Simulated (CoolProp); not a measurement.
Vapour-liquid equilibrium of R134a (1) + CF3OCH3 (HFE-143m) (2) at 686 kPa; x and y are mole fractions of (1).

Values from CoolProp's multi-fluid Helmholtz-energy mixture model, Tillner-Roth 1994 and Akasaka 2012; pair parameters Bell 2016.

Problem. Give the bubble temperature and the first vapour's composition at x = 0.05, 0.425, 0.875. Is there an azeotrope?

Solution. x = 0.05: 304.0 K, y = 0.059; x = 0.425: 301.5 K, y = 0.456; x = 0.875: 299.6 K, y = 0.884. No azeotrope shows between x = 0.05 and 0.95.

The pair parameters rest on a limited set of measurements; away from them the model extrapolates.
